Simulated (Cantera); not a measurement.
## Ti + NH3 (titanium nitride, carbide and oxide coatings)

Input: 1 mol Ti, 11 mol NH3, at 210 Pa.

Method: chemical equilibrium by Gibbs-energy minimisation in Cantera with the NASA 1993 tables (ideal gas, pure condensed phases). Candidate condensed phases: Ti, TiN; 10 gas species. TiN: taken at fixed stoichiometry. The numbers say what is thermodynamically allowed, not how fast it happens.

From 1098 K to 2198 K the condensed part is TiN(s).

```tsv
T (K)	x H2	x N2	x H	x Ti	x NH3	x N	x NH	x NH2	n TiN(s)
1098	0.767	0.233	4.73e-7	<1e-12	2.19e-7	<1e-12	<1e-12	<1e-12	1.00
1198	0.767	0.233	3.63e-6	<1e-12	1.31e-7	<1e-12	<1e-12	1.20e-12	1.00
1298	0.767	0.233	2.05e-5	<1e-12	8.51e-8	<1e-12	<1e-12	4.99e-12	1.00
1398	0.767	0.233	9.05e-5	<1e-12	5.86e-8	<1e-12	<1e-12	1.69e-11	1.00
1498	0.767	0.233	0.000328	3.20e-12	4.24e-8	<1e-12	1.66e-12	4.85e-11	1.00
1598	0.767	0.232	0.00102	1.74e-10	3.19e-8	6.73e-12	9.98e-12	1.22e-10	1.00
1698	0.765	0.232	0.00276	5.87e-9	2.48e-8	5.62e-11	4.85e-11	2.74e-10	1.00
1798	0.762	0.232	0.00670	1.33e-7	1.97e-8	3.71e-10	1.97e-10	5.63e-10	1.000
1898	0.754	0.231	0.0148	2.16e-6	1.59e-8	2.01e-9	6.89e-10	1.06e-9	1.000
1998	0.741	0.229	0.0301	2.64e-5	1.29e-8	9.15e-9	2.11e-9	1.86e-9	0.999
2098	0.717	0.226	0.0569	0.000254	1.04e-8	3.61e-8	5.75e-9	3.04e-9	0.994
2198	0.677	0.221	0.1000	0.00198	8.19e-9	1.25e-7	1.40e-8	4.59e-9	0.955
```
x: gas mole fraction; n: condensed amount in mol.
